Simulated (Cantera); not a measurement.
Cantera with NASA thermochemical tables; ideal gases at 1 bar, condensed phases pure. Values are per mole of reaction as written; species without (g) are pure solids or liquids, kept so even where they would boil at 1 bar. VO: taken at fixed stoichiometry.

Question: Between 1975 and 2175 K, where is each reaction favourable under standard conditions?
- N(g) + 2 VO = NO2(g) + 2 V

Answer: 
- N(g) + 2 VO = NO2(g) + 2 V: ΔG° is 350 kJ at 1975 K and 353 kJ at 2175 K; it stays positive (K < 1). ΔH° is 264 kJ and ΔS° -41 J/K at 2175 K.
